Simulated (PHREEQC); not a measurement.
Predominance of Mn at 25 °C: total Mn 6e-06 mol/kgw, S(6) 0.0021, in an inert sodium salt; pH is set by adding NaOH or an inert acid, and the ionic strength runs from 0.018 to 0.15 mol/kgw over the map. No CO2 enters from the air. The second axis is pe, inside the stability field of water, with full redox equilibrium; S(-2) is shut off. Only these solids could form: Pyrochroite, Pyrolusite, Manganite, Hausmannite, Bixbyite.  Each point names the form that holds most of the Mn.

The numbers come from PHREEQC with the ion-association model, wateq4f.dat.

Which form predominates at each of these points? (1) pH 13, pe 5 (Eh 0.30 V); (2) pH 12, pe -10 (Eh -0.59 V); (3) pH 9, pe 9.5 (Eh 0.56 V); (4) pH 4, pe 9.5 (Eh 0.56 V); (5) pH 13, pe -2.5 (Eh -0.15 V).

(1) Pyrolusite (solid); (2) Pyrochroite (solid); (3) Pyrolusite (solid); (4) Mn+2; (5) Hausmannite (solid).

Phases and species missing from the database can't appear, and slow reactions may keep a real system off this map.
